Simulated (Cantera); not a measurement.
Source: NASA polynomial tables (part measured, part estimated), evaluated in Cantera. Values are per mole of reaction as written; species without (g) are pure solids or liquids, kept so even where they would boil at 1 bar.

Question: Between 523 and 773 K, where is each reaction favourable under standard conditions?
- 3 HgO = 3 Hg + O3(g)
- HgO + H2(g) = H2O(g) + Hg

Answer: 
- 3 HgO = 3 Hg + O3(g): ΔG° is 281 kJ at 523 K and 221 kJ at 773 K; it stays positive (K < 1). ΔH° is 402 kJ and ΔS° 234 J/K at 773 K.
- HgO + H2(g) = H2O(g) + Hg: ΔG° is -183 kJ at 523 K and -196 kJ at 773 K; it stays negative (K > 1). ΔH° is -160 kJ and ΔS° 47 J/K at 773 K.
